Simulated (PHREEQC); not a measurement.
HCl is added in steps, without added water, to 1 kg of water holding 0.0022 mol NaOH, 0.0033 mol K2SiO3 and 0.0011 mol Na2CO3, at 25 °C. Oxygen alone is held at its pressure in air (log pO2 = -0.68). No CO2 enters from the air. Nothing may precipitate in this run.

Base run: PHREEQC, ion-association model, wateq4f.dat. Each further column changes one thing. The table gives HCO3- (mol/kgw).

```
HCl added (mol)      base  K2SiO3 left out  diluted 10-fold with water  5.7e-05 mol/kgw NaHCO3 added  solids may form
---------------  --------  ---------------  --------------------------  ----------------------------  ---------------
0                 3.23e-5          7.79e-5                     2.69e-5                       3.43e-5          3.23e-5
0.003563          8.11e-5         0.000835                     2.25e-8                       8.70e-5          8.11e-5
0.007125         0.000617          2.12e-7                     9.59e-9                      0.000655         0.000201
0.01069          0.000313          9.48e-8                     6.22e-9                      0.000369         0.000313
0.01425           1.88e-7          6.20e-8                     4.65e-9                       2.01e-7          1.88e-7
0.01781           9.15e-8          4.65e-8                     3.73e-9                       9.71e-8          9.15e-8
0.02019           6.87e-8          4.00e-8                     3.31e-9                       7.27e-8          6.87e-8
0.02375           5.03e-8          3.32e-8                     2.83e-9                       5.32e-8          5.03e-8
0.02731           3.99e-8          2.84e-8                     2.48e-9                       4.21e-8          3.99e-8
0.03087           3.32e-8          2.49e-8                     2.22e-9                       3.50e-8          3.32e-8
0.03444           2.85e-8          2.22e-8                     2.00e-9                       3.00e-8          2.85e-8
0.038             2.50e-8          2.01e-8                     1.83e-9                       2.64e-8          2.50e-8
```

In at least one series the solution becomes supersaturated in solids that the run did not let form, among them Quartz.  Solids allowed in the column 'solids may form': Quartz, Halite, Nahcolite, Natron.
